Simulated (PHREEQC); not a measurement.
**Alkaline etch or developer**

A solution holds 13 mmol/kgw TMAH, 8.8 mmol/kgw CO2 and 2.5 mmol/kgw KI, at 75 °C. Closed to the air; pH follows from the charge balance.

Model: ion-association model, wateq4f.dat, run in PHREEQC.

This is a speciation only: nothing precipitates in the calculation.

Q: Estimate the pH.

A: pH 9.68.

Q: In which forms is C present?

A: HCO3- 65 %, CO3-2 35 % of the C.

(CH3)4N+ isn't in the database: it is added as a free cation with an ion size of 4 Å. Constants without temperature data keep their 25 °C values here.
